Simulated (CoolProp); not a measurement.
The fluid at 293.15 K and 0.023 MPa is compressed adiabatically to 0.145 MPa with isentropic efficiency 0.7. The same conditions are run with several fluids, on thermodynamics alone (safety and materials aside).

The numbers come from the reference Helmholtz-energy equation of state of each fluid (R113: Marx 1992; R1234yf: Lemmon 2022; CF3OCH3 (HFE-143m): Akasaka 2012; sulfur hexafluoride: Guder 2009; R134a: Tillner-Roth 1994) in CoolProp.

| fluid | work (kJ/kg) | final temperature (K) | final density (kg/m³) |
|---|---|---|---|
| R113 | 35.5 | 348.6 | 9.81 |
| R1234yf | 60.0 | … | … |
| CF3OCH3 (HFE-143m) | … | 365.6 | 4.85 |
| sulfur hexafluoride | 47.2 | … | … |
| R134a | … | 370.6 | 4.87 |

**Question.** What belongs in the gaps?

**Answer.** 
- R1234yf, final temperature (K): 358.0
- R1234yf, final density (kg/m³): 5.65
- CF3OCH3 (HFE-143m), work (kJ/kg): 68.9
- sulfur hexafluoride, final temperature (K): 360.6
- sulfur hexafluoride, final density (kg/m³): 7.13
- R134a, work (kJ/kg): 68.1
